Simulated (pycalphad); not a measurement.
All values are pycalphad results on the COST 507 light-alloy database (1999) (1 atm), not direct measurements. No gas phase is included, though pure Mn would boil below 2600 K. The data set is of 1999 and partly superseded. The system is extrapolated from its subsystems; higher-order compounds may be missing. Diffusion is slow at the low end, where real alloys seldom reach equilibrium.

Q: How does the equilibrium phase assembly of Ti-2.39Mn-4.96Si (at.%) change on cooling from 2600 K to 500 K?

A: 
```json
[
 {"T (K)": "1818.5", "phases above": "liquid", "phases below": "bcc + liquid"},
 {"T (K)": "1583.8", "phases above": "bcc + liquid", "phases below": "bcc + liquid + SI3TI5"},
 {"T (K)": "1583.7", "phases above": "bcc + liquid + SI3TI5", "phases below": "bcc + SI3TI5"},
 {"T (K)": "1392.2", "phases above": "bcc + SI3TI5", "phases below": "bcc + SI3TI5 + SITI3"},
 {"T (K)": "1391.0", "phases above": "bcc + SI3TI5 + SITI3", "phases below": "bcc + SITI3"},
 {"T (K)": "1080.1", "phases above": "bcc + SITI3", "phases below": "bcc + hcp + SITI3"},
 {"T (K)": "827.2", "phases above": "bcc + hcp + SITI3", "phases below": "ALPHA_TIMN + hcp + SITI3"}
]
```
Changes were sought between steps of 75 K, so a narrower field can be missed.

Database names, with the compositions (at.%) that they take in these runs: SI3TI5: Ti 64 Si 36; SITI3: Ti 75 Si 25; ALPHA_TIMN: Ti 50 Mn 50.
